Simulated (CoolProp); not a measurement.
A single-stage vapour-compression cycle with the fluid: evaporating at 274.15 K (dew point), condensing at 294.15 K (bubble point), superheat 5 K, subcooling 2 K, compressor efficiency 0.9, no pressure losses. The same conditions are run with several fluids, on thermodynamics alone (safety and materials aside).

The numbers come from the reference Helmholtz-energy equation of state of each fluid (vinyl chloride: Thol 2022; R404A: Lemmon 2003; CF3OCH3 (HFE-143m): Akasaka 2012; trans-2-butene: Lemmon 2005; isobutane: Bücker 2006; n-butane: Bücker 2006) in CoolProp. Blends and air are pseudo-pure fits.

```csv
fluid,cooling COP,pressure ratio,discharge temperature (K),refrigerating effect (kJ/kg),volumetric capacity (kJ/m³)
vinyl chloride,11.6,1.95,314.3,320,1620
R404A,10.6,1.82,302.9,144,4390
CF3OCH3 (HFE-143m),11.4,1.92,301.3,176,2210
trans-2-butene,11.7,2.02,302.4,372,953
isobutane,11.5,1.92,299.2,319,1370
n-butane,11.6,2.00,299.7,350,979
```
